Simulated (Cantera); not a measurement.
Predominance diagram of Ti at 1327 °C against the partial pressures of O₂ and CO (log10, bar). Standard-state values (1 bar) from the NASA 1993 polynomials, evaluated with Cantera. Candidates: Ti(β), TiC(s), TiO(s), TiO₂(rutile), Ti₂O₃(s), Ti₃O₅(s), Ti₄O₇(s). Only these pure phases compete in this equilibrium. TiC, TiO: taken at fixed stoichiometry. Not in the tables: Magnéli phases beyond Ti₄O₇, TiC-TiO solid solutions.

Problem. Which phase is stable at these pairs, and which metal-bearing vapour leads over it? (-4.6, -2.5); (-8, -2.5); (-3.4, -3.7); (-2.3, -9.6); (-9.1, -2.5); (-11.4, -7.3); (-2.3, -7.3)

Solution. 
```
log p(O₂)  log p(CO)         phase  chief vapour  log p (bar)
---------  ---------  ------------  ------------  -----------
-4.6            -2.5  TiO₂(rutile)          TiO₂        -10.7
-8              -2.5  TiO₂(rutile)          TiO₂        -10.7
-3.4            -3.7  TiO₂(rutile)          TiO₂        -10.7
-2.3            -9.6  TiO₂(rutile)          TiO₂        -10.7
-9.1            -2.5  TiO₂(rutile)          TiO₂        -10.7
-11.4           -7.3  TiO₂(rutile)          TiO₂        -10.7
-2.3            -7.3  TiO₂(rutile)          TiO₂        -10.7
```
